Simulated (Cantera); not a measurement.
What does this Cantera script print?

```python
import numpy as np
import cantera as ct

gas = ct.Solution("gri30.yaml")


def delay(T, t_max=10):
    gas.TPX = T, 101325, {'C2H4': 1, 'O2': 2.73, 'N2': 8.45}
    reactor = ct.IdealGasReactor(gas, clone=False)
    net = ct.ReactorNet([reactor])
    net.rtol, net.atol = 1e-8, 1e-16
    while net.time < t_max:
        t_old, T_old = net.time, reactor.T
        net.step()
        if reactor.T > T + 400:  # ignition: a rise of 400 K
            return t_old + (T + 400 - T_old) / (reactor.T - T_old) * (net.time - t_old)
    return np.nan


taus = []
for T in [1173, 1223, 1273, 1323, 1373, 1423]:
    taus.append(delay(T))
    print(f"T0 = {T:6g} K   tau = {taus[-1]:.4e} s")
```

Result:

```
T0 =   1173 K   tau = 8.0993e-04 s
T0 =   1223 K   tau = 2.5548e-04 s
T0 =   1273 K   tau = 1.2198e-04 s
T0 =   1323 K   tau = 7.4645e-05 s
T0 =   1373 K   tau = 5.1636e-05 s
T0 =   1423 K   tau = 3.8306e-05 s
```

Model: GRI-Mech 3.0 (53 species, 325 reactions), integrated in Cantera. GRI-Mech 3.0 was tuned for natural gas; its chemistry of ethylene as a main component is partial and can be far from experiment.
